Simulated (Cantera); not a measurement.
**Equilibrium for silicon oxide and oxynitride deposition: SiH4 + O3 + H2**

Input: 1 mol SiH4, 0.052 mol O3, 4.6 mol H2.

Method: chemical equilibrium by Gibbs-energy minimisation in Cantera with the NASA 1993 tables (ideal gas, pure condensed phases). Candidate condensed phases: H2O, Si, SiO2; 18 gas species. Mutual solubility and eutectic melting of coexisting phases are not modelled. The tables hold silica as quartz up to 1696 K and as liquid above; real silica turns to tridymite and cristobalite and melts near 1996 K. Kinetics and transport are ignored.

**Question.** Map the stable condensed phases over T = 750, 850, 950, 1050, 1150, 1250, 1350, 1450, 1550, 1650, 1750, 1850 K and P in Pa = 5, 17, 59, 210, 710, 2400, 8400, 29000, 100000.

**Answer.** 
```
T in K \ P in Pa
              5     17     59    210    710   2400   8400  29000 100000
   1850       A      B      B      B      B      B      B      B      B
   1750       B      B      B      B      B      B      B      B      B
   1650       B      B      B      B      B      B      B      C      C
   1550       B      B      B      B      B      B      C      C      C
   1450       B      B      B      B      B      C      C      C      C
   1350       B      B      B      C      C      C      C      C      C
   1250       B      C      C      C      C      C      C      C      C
   1150       C      C      C      C      C      C      C      C      C
   1050       C      C      C      C      C      C      C      C      C
    950       C      C      C      C      C      C      C      C      C
    850       C      C      C      C      C      C      C      C      C
    750       C      C      C      C      C      C      C      C      C
```
A: gas only; B: Si; C: Si + SiO2.
